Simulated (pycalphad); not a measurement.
Source of the numbers: pycalphad with the COST 507 light-alloy database (1999); pressure 1 atm. These are 1990s assessments: newer ones move some temperatures and phases.

Q: Which phases does Mn-52 at.% Ti hold at 1462 K, with what compositions and amounts?

A: BETA_TIMN with 48.5 at.% Ti and liquid with 61.3 at.% Ti. The lever rule gives (52 − 48.5)/(61.3 − 48.5) = 0.27 of liquid and 0.73 of BETA_TIMN.

Q: Which phases does Mn-40 at.% Ti hold at 1050 K, with what compositions and amounts?

A: LAVES_C14 with 36.8 at.% Ti and ALPHA_TIMN with 50.0 at.% Ti. The lever rule gives (40 − 36.8)/(50.0 − 36.8) = 0.24 of ALPHA_TIMN and 0.76 of LAVES_C14.

Q: Which phases does Mn-84 at.% Ti hold at 1655 K, with what compositions and amounts?

A: liquid with 78.4 at.% Ti and bcc with 88.3 at.% Ti. The lever rule gives (84 − 78.4)/(88.3 − 78.4) = 0.57 of bcc and 0.43 of liquid.

Q: Which phases does Mn-91 at.% Ti hold at 858 K, with what compositions and amounts?

A: bcc with 84.4 at.% Ti and hcp with 99.56 at.% Ti. The lever rule gives (91 − 84.4)/(99.6 − 84.4) = 0.43 of hcp and 0.57 of bcc.

Database names, with the compositions (at.%) that they take in these runs: LAVES_C14: Mn 60-71 Ti 29-40; BETA_TIMN: Mn 52 Ti 48; ALPHA_TIMN: Mn 50 Ti 50.
